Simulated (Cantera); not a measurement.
## Fluorocarbon and chlorocarbon gases: CCl4 + H2

Charge: 1 mol CCl4, a varied amount of H2, equilibrated at 1752 °C and 1.00 bar.

Method: chemical equilibrium by Gibbs-energy minimisation in Cantera with the NASA 1993 tables (ideal gas, pure condensed phases). Candidate condensed phases: C, C6H6, C7H8, C8H18; 91 gas species. Equilibrium is a limit: real reactors are often held back by kinetics, nucleation or transport.

From 0.23 mol H2 to 16 mol H2 the condensed part is C(graphite). The main C-bearing gas is C2Cl2 at 0.23 mol H2 and C2H2 (acetylene) at 16 mol H2. The share of C in condensed phases is highest at 1.9 mol H2 (100.0 %) and lowest at 16 mol H2 (97.0 %).

| n(H2) (mol) | x HCl | x H2 | x Cl | x Cl2 | n C(graphite) |
|---|---|---|---|---|---|
| 0.23 | 0.156 | 2.12e-7 | 0.485 | 0.358 | 0.998 |
| 0.35 | 0.230 | 5.23e-7 | 0.455 | 0.315 | 0.998 |
| 0.53 | 0.333 | 1.34e-6 | 0.411 | 0.256 | 0.999 |
| 0.81 | 0.478 | 3.96e-6 | 0.343 | 0.179 | 0.999 |
| 1.2 | 0.657 | 1.42e-5 | 0.249 | 0.0943 | 0.999 |
| 1.9 | 0.950 | 0.000886 | 0.0456 | 0.00316 | 1.000 |
| 2.9 | 0.812 | 0.184 | 0.00270 | 1.11e-5 | 0.998 |
| 4.5 | 0.613 | 0.384 | 0.00141 | 3.04e-6 | 0.995 |
| 6.9 | 0.448 | 0.549 | 0.000864 | 1.14e-6 | 0.990 |
| 11 | 0.307 | 0.690 | 0.000528 | 4.24e-7 | 0.981 |
| 16 | 0.222 | 0.775 | 0.000360 | 1.97e-7 | 0.970 |
x: gas mole fraction; n: condensed amount in mol.
